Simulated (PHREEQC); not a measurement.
## Nickel, zinc or cadmium bath: speciation

A solution holds 0.27 mol NiSO4, 0.00087 mol H3BO3 and 4.9e-05 mol MnSO4 per kg of water, at 25 °C. Closed to the air; pH follows from the charge balance.

The numbers come from PHREEQC with the ion-association model, wateq4f.dat.

Question: Give the saturation index SI = log(IAP/K) of Ni4(OH)6SO4 (Ni4(OH)6SO4), Ni(OH)2 (Ni(OH)2), Morenosite (NiSO4:7H2O), before anything precipitates. Which could form?

Answer: Ni4(OH)6SO4 -4.01; Ni(OH)2 -0.45; Morenosite -0.73. All of them are undersaturated. (pH 5.91.)
